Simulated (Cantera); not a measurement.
Input: 1 mol SF6, 2.3 mol H2, 0.17 mol O2, held at 2498 K and 4.00 bar.

Equilibrium computed with Cantera from the NASA thermochemical tables; the gas is ideal and each condensed phase is pure. Candidate condensed phases: H2O, H2SO4, S; 43 gas species. The tables' values for S2F2 (SSF2), SOF2, SF3, FS2F (FSSF) are old estimates; treat these amounts as uncertain. The numbers say what is thermodynamically allowed, not how fast it happens.

Base state: HF 0.790, F 0.0621, SF2 0.0619, SO2 0.0189, SF 0.0173, S2 0.0152, SO 0.0142, S2F2 (SSF2) 0.00795 (mole fractions); condensed: gas only.

Q: What changes in the equilibrium state with this change: SF6 replaced by PH3?

A: 
```csv
species,before,after
H2,1.09e-7,0.812
P2,0,0.0979
H2O,1.35e-7,0.0465
HF,0.790,0
F,0.0621,0
SF2,0.0619,0
PO,0,0.0276
SO2,0.0189,0
SF,0.0173,0
S2,0.0152,0
SO,0.0142,0
H,4.11e-6,0.0112
S2F2 (SSF2),0.00795,0
SOF2,0.00588,0
S,0.00268,0
```
Gases not in the tables: HPO2, HPO3 and P4O6. Further candidate phases: P, P4O10.

Q: What changes in the equilibrium state with this change: SF6 replaced by HBr?

A: 
```json
[
 {"species": "H2", "before": "1.09e-7", "after": "0.595"},
 {"species": "HBr", "before": "0", "after": "0.253"},
 {"species": "H2O", "before": "1.35e-7", "after": "0.100"},
 {"species": "HF", "before": "0.790", "after": "0"},
 {"species": "F", "before": "0.0621", "after": "0"},
 {"species": "SF2", "before": "0.0619", "after": "0"},
 {"species": "Br", "before": "0", "after": "0.0422"},
 {"species": "SO2", "before": "0.0189", "after": "0"},
 {"species": "SF", "before": "0.0173", "after": "0"},
 {"species": "S2", "before": "0.0152", "after": "0"},
 {"species": "SO", "before": "0.0142", "after": "0"},
 {"species": "S2F2 (SSF2)", "before": "0.00795", "after": "0"},
 {"species": "SOF2", "before": "0.00588", "after": "0"}
]
```
Further candidate phases: Br2.

Q: What changes in the equilibrium state with this change: temperature from 2498 K to 3300 K?

A: 
| species | before | after |
|---|---|---|
| HF | 0.790 | 0.679 |
| F | 0.0621 | 0.193 |
| S | 0.00268 | 0.0433 |
| SF2 | 0.0619 | 0.00144 |
| SO2 | 0.0189 | 0.00571 |
| SO | 0.0142 | 0.0359 |
| S2 | 0.0152 | 0.0237 |
| SF | 0.0173 | 0.0134 |
| SF4 | 0.000179 | 3.11e-8 |
| SO2F2 | 1.12e-5 | 2.48e-8 |
| H2 | 1.09e-7 | 4.27e-5 |
| SF3 | 0.00259 | 7.23e-6 |
The tables' values for S2F2 (SSF2), SOF2 are old estimates; treat these amounts as uncertain.
